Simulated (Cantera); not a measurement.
A perfectly stirred reactor is fed with C₂H₄ : O₂ : N₂ = 0.0053 : 0.0027 : 1 (molar parts), at 7500 Torr; it is held at 1475 K, and followed from long to short residence time.

Computed with Cantera and GRI-Mech 3.0 (53 species, 325 reactions). GRI-Mech 3.0 was tuned for natural gas; its chemistry of ethylene as a main component is partial and can be far from experiment. GRI-Mech 3.0 stops at C3 and has no aromatics, soot or wall deposition, so with more carbon than oxygen in the feed, carbon stays in small species such as C2H2 where larger ones or solid carbon would form.

Task: Predict: x(C₂H₄) at τ = 4.70 s; x(O₂) at τ = 4.70 s; x(CO₂) at τ = 4.70 s; x(NO) at τ = 4.70 s; x(CH₂CO) at τ = 4.70 s; x(C₂H₄) at τ = 20.0 ms; x(O₂) at τ = 20.0 ms; x(CO₂) at τ = 20.0 ms; x(NO) at τ = 20.0 ms; x(CH₂CO) at τ = 20.0 ms.

Result: 
```json
{
  "x(C₂H₄) at τ = 4.70 s": "6.52e-5",
  "x(O₂) at τ = 4.70 s": "1.87e-5",
  "x(CO₂) at τ = 4.70 s": "0.000406",
  "x(NO) at τ = 4.70 s": "2.42e-9",
  "x(CH₂CO) at τ = 4.70 s": "8.54e-7",
  "x(C₂H₄) at τ = 20.0 ms": "0.000480",
  "x(O₂) at τ = 20.0 ms": "0.000313",
  "x(CO₂) at τ = 20.0 ms": "0.000231",
  "x(NO) at τ = 20.0 ms": "3.43e-8",
  "x(CH₂CO) at τ = 20.0 ms": "2.78e-5"
}
```
